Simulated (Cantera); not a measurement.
An isothermal, constant-pressure homogeneous reactor starts with CH4 : CO2 = 1 : 4.5 (molar parts), at 1375 K and 100000 Pa. Integrator tolerance rtol = 1e-08.

Cantera simulation using GRI-Mech 3.0 (53 species, 325 reactions); the numbers are that mechanism's predictions, not measurements.

Question: What does this change do: CO2 4.5 to 6.2 parts?

Answer: 
```json
[
 {"quantity": "x(CH4) at 40.0 s", "before": "0.0215 (gas-phase equilibrium 7.34e-8)", "after": "0.0153 (gas-phase equilibrium 1.53e-8)"},
 {"quantity": "x(CO2) at 40.0 s", "before": "0.469 (gas-phase equilibrium 0.307)", "after": "0.557 (gas-phase equilibrium 0.413)"},
 {"quantity": "x(CH2O) at 40.0 s", "before": "1.96e-6 (gas-phase equilibrium 2.08e-8)", "after": "2.67e-6 (gas-phase equilibrium 1.10e-8)"},
 {"quantity": "x(CH2) at 40.0 s", "before": "5.15e-10 (gas-phase equilibrium <1e-12)", "after": "4.98e-10 (gas-phase equilibrium <1e-12)"},
 {"quantity": "x(O2) at 40.0 s", "before": "<1e-12 (gas-phase equilibrium <1e-12)", "after": "<1e-12 (gas-phase equilibrium <1e-12)"},
 {"quantity": "x(H2O2) at 40.0 s", "before": "<1e-12 (gas-phase equilibrium <1e-12)", "after": "<1e-12 (gas-phase equilibrium <1e-12)"}
]
```

Question: What does this change do: temperature 1375 to 1348 K?

Answer: 
| quantity | before | after |
|---|---|---|
| x(CH4) at 40.0 s | 0.0215 (gas-phase equilibrium 7.34e-8) | 0.0413 (gas-phase equilibrium 1.18e-7) |
| x(CO2) at 40.0 s | 0.469 (gas-phase equilibrium 0.307) | 0.546 (gas-phase equilibrium 0.310) |
| x(CH2O) at 40.0 s | 1.96e-6 (gas-phase equilibrium 2.08e-8) | 2.96e-6 (gas-phase equilibrium 2.14e-8) |
| x(CH2) at 40.0 s | 5.15e-10 (gas-phase equilibrium <1e-12) | 3.53e-10 (gas-phase equilibrium <1e-12) |
| x(O2) at 40.0 s | <1e-12 (gas-phase equilibrium <1e-12) | <1e-12 (gas-phase equilibrium <1e-12) |
| x(H2O2) at 40.0 s | <1e-12 (gas-phase equilibrium <1e-12) | <1e-12 (gas-phase equilibrium <1e-12) |
